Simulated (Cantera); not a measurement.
Predominance diagram of Fe at 1277 °C against the partial pressures of O₂ and SO₂ (log10, bar). Source: NASA polynomial tables (part measured, part estimated), evaluated in Cantera. Candidates: Fe(γ), FeO(s), FeS(l), Fe₂O₃(s), Fe₃O₄(s). Only these pure phases compete in this equilibrium. FeO, FeS: taken at fixed stoichiometry.

```
log p(SO₂) \ log p(O₂)
        columns: -10, -9.2, -8.5, -7.7, -6.9, -6.2, -5.4, -4.6, -3.8, -3.1, -2.3, -1.5, -0.8, 0
      1  A A A B C C C C C C C D D D
   -0.4  A B B E C C C C C C C D D D
   -1.8  B B E E C C C C C C C D D D
   -3.1  E E E E C C C C C C C D D D
   -4.5  E E E E C C C C C C C D D D
   -5.9  E E E E C C C C C C C D D D
   -7.2  E E E E C C C C C C C D D D
   -8.6  E E E E C C C C C C C D D D
    -10  E E E E C C C C C C C D D D
```

A: out of reach (another gas would pass 10 bar, or a non-metal would condense); B: FeS(l); C: Fe₃O₄(s); D: Fe₂O₃(s); E: FeO(s).
